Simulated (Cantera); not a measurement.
Thermodynamics of carbon deposition, reforming and gasification, feed C₂H₂ + O₂ + N₂

Feed: 1 mol C₂H₂, 0.86 mol O₂, 8.2 mol N₂, equilibrated at 7.50 Torr.

Equilibrium computed with Cantera from the NASA thermochemical tables; the gas is ideal and each condensed phase is pure. Candidate condensed phases: C, C₆H₆, C₇H₈, C₈H₁₈, H₂O; 136 gas species. Kinetics and transport are ignored.

```csv
T (°C),x N₂,x CO,x H₂,x H,x HCN,n C(graphite)
1450,0.750,0.157,0.0907,0.000549,0.00108,0.268
1525,0.750,0.157,0.0902,0.00106,0.00158,0.262
1600,0.749,0.157,0.0893,0.00193,0.00224,0.254
1675,0.748,0.157,0.0881,0.00335,0.00307,0.244
1750,0.747,0.157,0.0863,0.00558,0.00409,0.231
1825,0.745,0.157,0.0838,0.00891,0.00532,0.215
1900,0.742,0.156,0.0803,0.0137,0.00673,0.196
1975,0.739,0.156,0.0758,0.0202,0.00830,0.174
2050,0.734,0.155,0.0700,0.0288,0.00997,0.149
2125,0.729,0.154,0.0631,0.0396,0.0116,0.122
2200,0.723,0.153,0.0551,0.0523,0.0132,0.0921
```
x: gas mole fraction; n: condensed amount in mol.

From 1450 °C to 2200 °C the condensed part is C(graphite). The main C-bearing gas is CO throughout. The share of C in condensed phases is highest at 1450 °C (13.4 %) and lowest at 2200 °C (4.6 %).
